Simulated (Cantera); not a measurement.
A freely propagating, adiabatic, planar premixed flame of C2H6 : O2 : N2 = 1 : 3.85 : 14.5 (molar parts), equivalence ratio 0.91, unburnt at 675 K and 0.109 atm; mixture-averaged transport, grid criteria slope 0.08 and curve 0.16, no radiation.

Model: GRI-Mech 3.0 (53 species, 325 reactions), integrated in Cantera. Burning velocities carry a grid error of a few per cent, more on coarse grids.

x: mole fraction of selected species; z is measured from the peak of heat release.

```json
[
 {"z (mm)": "-6.34", "T (K)": "675", "u (m/s)": "2.13", "x C2H6": "0.0516", "x O2": "0.199", "x CH3": "2.44e-8", "x C2H": "<1e-8", "x CO": "2.96e-6", "x OH": "<1e-8"},
 {"z (mm)": "-4.23", "T (K)": "676", "u (m/s)": "2.14", "x C2H6": "0.0515", "x O2": "0.198", "x CH3": "…", "x C2H": "<1e-8", "x CO": "…", "x OH": "<1e-8"},
 {"z (mm)": "-3.17", "T (K)": "680", "u (m/s)": "2.16", "x C2H6": "0.0513", "x O2": "0.197", "x CH3": "…", "x C2H": "<1e-8", "x CO": "…", "x OH": "…"},
 {"z (mm)": "-2.11", "T (K)": "714", "u (m/s)": "2.28", "x C2H6": "0.0503", "x O2": "0.194", "x CH3": "2.47e-5", "x C2H": "<1e-8", "x CO": "0.00137", "x OH": "1.35e-6"},
 {"z (mm)": "-1.06", "T (K)": "1001", "u (m/s)": "3.27", "x C2H6": "0.0384", "x O2": "0.167", "x CH3": "0.00122", "x C2H": "<1e-8", "x CO": "0.0140", "x OH": "5.39e-5"},
 {"z (mm)": "-0.528", "T (K)": "1365", "u (m/s)": "4.57", "x C2H6": "0.0175", "x O2": "0.130", "x CH3": "0.00481", "x C2H": "4.03e-8", "x CO": "0.0350", "x OH": "0.000466"},
 {"z (mm)": "0", "T (K)": "1725", "u (m/s)": "5.88", "x C2H6": "0.00161", "x O2": "0.0864", "x CH3": "0.00318", "x C2H": "1.64e-6", "x CO": "0.0593", "x OH": "0.00308"},
 {"z (mm)": "0.528", "T (K)": "1870", "u (m/s)": "6.41", "x C2H6": "1.53e-5", "x O2": "0.0592", "x CH3": "0.000270", "x C2H": "1.49e-6", "x CO": "0.0638", "x OH": "0.00754"},
 {"z (mm)": "1.06", "T (K)": "1899", "u (m/s)": "6.50", "x C2H6": "3.19e-8", "x O2": "0.0474", "x CH3": "1.30e-5", "x C2H": "1.28e-7", "x CO": "0.0565", "x OH": "0.0100"},
 {"z (mm)": "2.11", "T (K)": "1918", "u (m/s)": "6.54", "x C2H6": "<1e-8", "x O2": "0.0402", "x CH3": "6.16e-8", "x C2H": "<1e-8", "x CO": "0.0447", "x OH": "0.0114"},
 {"z (mm)": "4.23", "T (K)": "1938", "u (m/s)": "6.58", "x C2H6": "<1e-8", "x O2": "0.0370", "x CH3": "<1e-8", "x C2H": "<1e-8", "x CO": "0.0361", "x OH": "0.0118"},
 {"z (mm)": "8.46", "T (K)": "1962", "u (m/s)": "6.65", "x C2H6": "<1e-8", "x O2": "0.0358", "x CH3": "<1e-8", "x C2H": "<1e-8", "x CO": "0.0334", "x OH": "0.0120"},
 {"z (mm)": "16.9", "T (K)": "1999", "u (m/s)": "6.75", "x C2H6": "<1e-8", "x O2": "0.0348", "x CH3": "<1e-8", "x C2H": "<1e-8", "x CO": "0.0324", "x OH": "0.0121"}
]
```

Complete the blanks.


- -4.23, x CH3: 2.82e-7
- -4.23, x CO: 3.55e-5
- -3.17, x CH3: 1.57e-6
- -3.17, x CO: 0.000174
- -3.17, x OH: 2.69e-8
